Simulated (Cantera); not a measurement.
Cantera with NASA thermochemical tables; ideal gases at 1 bar, condensed phases pure. Values are per mole of reaction as written; species without (g) are pure solids or liquids, kept so even where they would boil at 1 bar.

Cl2(g) + MgO ⇌ MgCl2(g) + O(g)

| T (K) | ΔH° (kJ) | ΔS° (J/K) | ΔG° (kJ) | log10 K |
|---|---|---|---|---|
| 475 | ___ | ___ | ___ | ___ |
| 550 | ___ | ___ | ___ | ___ |
| 625 | ___ | ___ | ___ | ___ |
| 700 | 458.2 | 189.2 | 325.7 | -24.31 |
| 775 | 457.9 | 188.8 | 311.6 | -21.00 |
| 850 | 457.6 | 188.4 | 297.4 | -18.28 |
| 925 | 457.2 | 188.0 | 283.3 | -16.00 |
| 1000 | 456.7 | 187.5 | 269.2 | -14.06 |

Task: Fill in the missing entries.

Result: 
- 475, ΔH° (kJ): 458.6
- 475, ΔS° (J/K): 189.8
- 475, ΔG° (kJ): 368.4
- 475, log10 K: -40.51
- 550, ΔH° (kJ): 458.5
- 550, ΔS° (J/K): 189.8
- 550, ΔG° (kJ): 354.2
- 550, log10 K: -33.64
- 625, ΔH° (kJ): 458.4
- 625, ΔS° (J/K): 189.5
- 625, ΔG° (kJ): 339.9
- 625, log10 K: -28.41
